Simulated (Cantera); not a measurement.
Feed: 1 mol Fe2O3, 2.8 mol SO3, 4.4 mol H2O, a varied amount of H2S, at 0.280 bar.

Cantera equilibrium calculation (NASA polynomials, part measured and part estimated; ideal gas, pure solids and liquids). Candidate condensed phases: Fe, FeO, Fe(OH)2, Fe(OH)3, FeS, FeSO4, FeS2, Fe2O3, Fe2(SO4)3, Fe3O4, H2O, H2SO4, S; 22 gas species. Metal and sulfide melt together well below either melting point, which pure phases cannot show. Mutual solubility and eutectic melting of coexisting phases are not modelled. The tables' stoichiometric FeO is somewhat more stable than real wüstite, so its field is too wide. FeO, FeS: taken at fixed stoichiometry. Equilibrium is a limit: real reactors are often held back by kinetics, nucleation or transport.

Q: What condenses at these points (T in K, n(H2S) in mol): (1448, 2.5); (1348, 0.22); (1098, 0.74); (1348, 1.4); (1448, 1.4); (1098, 0.4); (1298, 0.74); (1248, 2.5)?

A: 
```tsv
T (K)	n(H2S) in mol	condensed phases	Fe condensed (%)
1448	2.5	FeO	100.0
1348	0.22	Fe2O3	100.0
1098	0.74	Fe2O3	100.0
1348	1.4	Fe3O4	100.0
1448	1.4	FeO + Fe3O4	100.0
1098	0.4	Fe2O3	100.0
1298	0.74	Fe2O3	100.0
1248	2.5	FeS + Fe3O4	100.0
```
